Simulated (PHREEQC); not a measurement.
PHREEQC input (ion-association model, phreeqc.dat):

```
SOLUTION 1
  temp 80
  units mmol/kgw
  pH 7 charge
  N(5) 20.8
  Zn 10.4
END
```

Output (species under 1e-08 mol/kgw left out):

```
Initial solution 1.

-----------------------------Solution composition------------------------------

	Elements           Molality       Moles

	N(5)              2.080e-02   2.080e-02
	Zn                1.040e-02   1.040e-02

----------------------------Description of solution----------------------------

                                       pH  =   4.855      Charge balance
                                       pe  =   4.000
    Specific Conductance (µS/cm,  80°C)  = 5468
                        Density (g/cm³)  =   0.97334
                               Volume (L)  =   1.02942
                        Activity of water  =   0.999
                 Ionic strength (mol/kgw)  =   3.118e-02
                       Mass of water (kg)  =   1.000e+00
                 Total alkalinity (eq/kg)  =   1.749e-12
                       Temperature (°C)  =  80.00
                  Electrical balance (eq)  =   3.200e-11
 Percent error, 100*(Cat-|An|)/(Cat+|An|)  =   0.00
                               Iterations  =   7
                                  Total H  = 1.110125e+02
                                  Total O  = 5.556863e+01

----------------------------Distribution of species----------------------------

                                               Log       Log       Log    mole V
   Species          Molality    Activity  Molality  Activity     Gamma  cm³/mol

   H+              1.625e-05   1.397e-05    -4.789    -4.855    -0.066      0.00
   OH-             2.234e-08   1.844e-08    -7.651    -7.734    -0.083     -4.39
   H2O             5.551e+01   9.995e-01     1.744    -0.000     0.000     18.54
N(5)          2.080e-02
   NO3-            2.080e-02   1.708e-02    -1.682    -1.767    -0.086     32.32
Zn            1.040e-02
   Zn+2            1.038e-02   5.078e-03    -1.984    -2.294    -0.311    -28.03
   ZnOH+           1.623e-05   1.349e-05    -4.790    -4.870    -0.080     (0)

------------------------------Saturation indices-------------------------------

  Phase               SI** log IAP   log K(353 K,   1 atm)

  H2(g)           -17.93    -21.06   -3.13  H2
  H2O(g)           -0.33     -0.00    0.33  H2O
  O2(g)           -32.17    -35.27   -3.11  O2
  Zn(OH)2(e)       -4.09      7.41   11.50  Zn(OH)2

**For a gas, SI = log10(fugacity). Fugacity = pressure * phi / 1 atm.
  For ideal gases, phi = 1.
```

This is a speciation only: nothing precipitates in the calculation. At this temperature some constants are extrapolated from 25 °C, and those without enthalpy data are left unchanged. Rows of some solids may be left out of the saturation table. The pe isn't typed and stays at its default of 4, so the indices of metals, sulfur and redox gases mean little. Solids whose constants lack an enthalpy keep their 25 °C log K in the table.
